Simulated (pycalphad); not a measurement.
All values are pycalphad results on the COST 507 light-alloy database (1999) (1 atm), not direct measurements. These are 1990s assessments: newer ones move some temperatures and phases.

Al-1.21Si-4.52C (at.%): equilibrium cooling sequence

```
T (K)                phases above                   phases below
-----  --------------------------  -----------------------------
985.3              AL4C3 + LIQUID       AL4C3 + AL8SIC7 + LIQUID
927.8    AL4C3 + AL8SIC7 + LIQUID      AL8SIC7 + FCC_A1 + LIQUID
896.6   AL8SIC7 + FCC_A1 + LIQUID               AL8SIC7 + FCC_A1
794.6            AL8SIC7 + FCC_A1     AL4SIC4 + AL8SIC7 + FCC_A1
697.3  AL4SIC4 + AL8SIC7 + FCC_A1  AL8SIC7 + DIAMOND_A4 + FCC_A1
```

Changes were sought between steps of 50 K, so a narrower field can be missed. At the top of the range, 1850 K, the alloy is not yet fully liquid: it holds LIQUID + AL4C3.

Database names, with the compositions (at.%) that they take in these runs: AL4C3: Al 57 C 43; AL8SIC7: Al 50 C 44 Si 6; AL4SIC4: Al 44 C 44 Si 11. FCC_A1 is fcc; DIAMOND_A4 is diamond (Si).
